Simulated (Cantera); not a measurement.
Adiabatic ignition

An adiabatic, constant-volume homogeneous reactor starts with C₂H₄ : O₂ : N₂ = 1 : 1.76 : 6.64 (molar parts), equivalence ratio 1.7, at 1100 K and 0.217 atm.

Cantera simulation using GRI-Mech 3.0 (53 species, 325 reactions); the numbers are that mechanism's predictions, not measurements. GRI-Mech 3.0 was tuned for natural gas; its chemistry of ethylene as a main component is partial and can be far from experiment.

| t (s) | T (K) | P (bar) | x C₂H₄ | x O₂ | x C₂H₂ | x HO₂ | x CO₂ | x C₂H₆ |
|---|---|---|---|---|---|---|---|---|
| 2.00e-6 | 1100 | 0.220 | 0.106 | 0.187 | 7.15e-11 | <1e-12 | <1e-12 | <1e-12 |
| 5.97e-6 | 1100 | 0.220 | 0.106 | 0.187 | 2.14e-10 | <1e-12 | <1e-12 | <1e-12 |
| 1.78e-5 | 1100 | 0.220 | 0.106 | 0.187 | 6.38e-10 | <1e-12 | <1e-12 | <1e-12 |
| 5.33e-5 | 1100 | 0.220 | 0.106 | 0.187 | 1.90e-9 | <1e-12 | <1e-12 | <1e-12 |
| 0.000159 | 1100 | 0.220 | 0.106 | 0.187 | 5.69e-9 | 2.71e-12 | <1e-12 | <1e-12 |
| 0.000476 | 1100 | 0.220 | 0.106 | 0.187 | 1.70e-8 | 2.09e-11 | <1e-12 | <1e-12 |
| 0.00142 | 1100 | 0.220 | 0.106 | 0.187 | 5.08e-8 | 5.06e-10 | <1e-12 | <1e-12 |
| 0.00424 | 1100 | 0.220 | 0.106 | 0.187 | 2.02e-7 | 1.98e-6 | 2.09e-11 | 5.30e-10 |
| 0.0127 | 2803 | 0.650 | <1e-12 | 0.00128 | <1e-12 | 5.44e-7 | 0.0288 | <1e-12 |
| 0.0379 | 2803 | 0.650 | <1e-12 | 0.00128 | <1e-12 | 5.44e-7 | 0.0288 | <1e-12 |
| 0.113 | 2803 | 0.650 | <1e-12 | 0.00128 | <1e-12 | 5.44e-7 | 0.0288 | <1e-12 |
| 0.338 | 2803 | 0.650 | <1e-12 | 0.00128 | <1e-12 | 5.44e-7 | 0.0288 | <1e-12 |
| 1.01 | 2803 | 0.650 | <1e-12 | 0.00128 | <1e-12 | 5.44e-7 | 0.0288 | <1e-12 |
| 3.01 | 2803 | 0.650 | <1e-12 | 0.00128 | <1e-12 | 5.44e-7 | 0.0288 | <1e-12 |
| 9.00 | 2803 | 0.650 | <1e-12 | 0.00128 | <1e-12 | 5.44e-7 | 0.0288 | <1e-12 |
x: mole fraction; the columns are a selection and need not sum to one.

The time of steepest temperature rise is 5.22 ms, the temperature at 9.00 s comes out as 2803 K and the equilibrium temperature is 2803 K. The x(C₂H₄) at 9.00 s is <1e-12 (gas-phase equilibrium <1e-12) and the x(O₂) at 9.00 s is 0.00128 (gas-phase equilibrium 0.00128). The x(C₂H₂) at 9.00 s is <1e-12 (gas-phase equilibrium <1e-12).
